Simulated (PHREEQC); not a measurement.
Solution (25 °C): 12 mmol/kgw Cu(BF4)2, 0.073 mmol/kgw HBF4 and 2.8 mmol/kgw Na2SO4. Closed to the air; pH follows from the charge balance.

The numbers come from PHREEQC with the ion-association model, wateq4f.dat.

Task: Give the saturation index SI = log(IAP/K) of Chalcanthite (CuSO4:5H2O), CuF2:2H2O (CuF2:2H2O), Tenorite (CuO), Cu(OH)2 (Cu(OH)2), before anything precipitates. Which could form?

Result: Chalcanthite -2.70; CuF2:2H2O -3.02; Tenorite -4.18; Cu(OH)2 -5.20. All of them are undersaturated. (pH 2.85.)

Real BF4- forms and hydrolyses slowly; the run takes it at equilibrium.
